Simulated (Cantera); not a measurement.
A perfectly stirred reactor is fed with C2H4 : O2 : N2 = 0.013 : 0.02 : 0.41 (molar parts), at 0.987 atm; it is held at 1425 K, and followed from long to short residence time.

Detailed kinetics in Cantera: GRI-Mech 3.0 (53 species, 325 reactions). GRI-Mech 3.0 was tuned for natural gas; its chemistry of ethylene as a main component is partial and can be far from experiment. The temperature is held fixed by assumption; the heat of reaction is taken as removed at once.

**Question.** Predict: x(C2H4) at τ = 11.0 s; x(O2) at τ = 11.0 s; x(CH4) at τ = 11.0 s; x(C2H2) at τ = 11.0 s; x(C2H4) at τ = 0.120 s; x(O2) at τ = 0.120 s; x(CH4) at τ = 0.120 s; x(N2O) at τ = 0.120 s; x(C2H2) at τ = 0.120 s.

**Answer.** 
| Quantity | Result |
|---|---|
| x(C2H4) at τ = 11.0 s | 0.000126 |
| x(O2) at τ = 11.0 s | 0.000164 |
| x(CH4) at τ = 11.0 s | 0.00192 |
| x(C2H2) at τ = 11.0 s | 0.00514 |
| x(C2H4) at τ = 0.120 s | 0.000570 |
| x(O2) at τ = 0.120 s | 0.00131 |
| x(CH4) at τ = 0.120 s | 0.00137 |
| x(N2O) at τ = 0.120 s | 1.62e-9 |
| x(C2H2) at τ = 0.120 s | 0.00523 |
